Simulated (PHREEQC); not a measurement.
PHREEQC input (Pitzer model, pitzer.dat):

```
SOLUTION 1
  temp 65
  units mol/kgw
  pH 7 charge
  Cl 4.6
  Ca 2.3
END
```

Output (species under 1e-08 mol/kgw left out):

```
Initial solution 1.

-----------------------------Solution composition------------------------------

	Elements           Molality       Moles

	Ca                2.300e+00   2.300e+00
	Cl                4.600e+00   4.600e+00

----------------------------Description of solution----------------------------

                                       pH  =   5.335      Charge balance
                                       pe  =   4.000
    Specific Conductance (µS/cm,  65°C)  = 240064
                        Density (g/cm³)  =   1.15815
                               Volume (L)  =   1.08385
                        Activity of water  =   0.839
                 Ionic strength (mol/kgw)  =   6.900e+00
                       Mass of water (kg)  =   1.000e+00
                 Total alkalinity (eq/kg)  =   1.165e-15
                       Temperature (°C)  =  65.00
                  Electrical balance (eq)  =   2.529e-13
 Percent error, 100*(Cat-|An|)/(Cat+|An|)  =   0.00
                               Iterations  =   8
                         Gamma iterations  =   5
                      Osmotic coefficient  =   1.40784
                         Density of water  =   0.98054
                                  Total H  = 1.110124e+02
                                  Total O  = 5.550622e+01

----------------------------Distribution of species----------------------------

                                                    MacInnes  MacInnes
                                MacInnes       Log       Log       Log    mole V
   Species          Molality    Activity  Molality  Activity     Gamma  cm³/mol

   OH-             1.325e-06   2.283e-08    -5.878    -7.641    -1.764      7.03
   H+              1.325e-06   4.621e-06    -5.878    -5.335     0.543      0.00
   H2O             5.551e+01   8.395e-01     1.744    -0.076     0.000     18.37
Ca            2.300e+00
   Ca+2            2.300e+00   2.309e+00     0.362     0.363     0.002    -13.15
Cl            4.600e+00
   Cl-             4.600e+00   2.987e+00     0.663     0.475    -0.187     20.49

------------------------------Saturation indices-------------------------------

  Phase               SI** log IAP   log K(338 K,   1 atm)

  H2O(g)           -0.69     -0.08    0.61  H2O
  Portlandite      -9.73    -14.92   -5.19  Ca(OH)2

**For a gas, SI = log10(fugacity). Fugacity = pressure * phi / 1 atm.
  For ideal gases, phi = 1.
```

No solid was allowed to form. Away from 25 °C the constants follow the database's enthalpies or fits; those with neither stay at their 25 °C values. Rows of some solids may be left out of the saturation table. The pe isn't typed and stays at its default of 4, so the indices of metals, sulfur and redox gases mean little. Solids whose constants lack an enthalpy keep their 25 °C log K in the table.
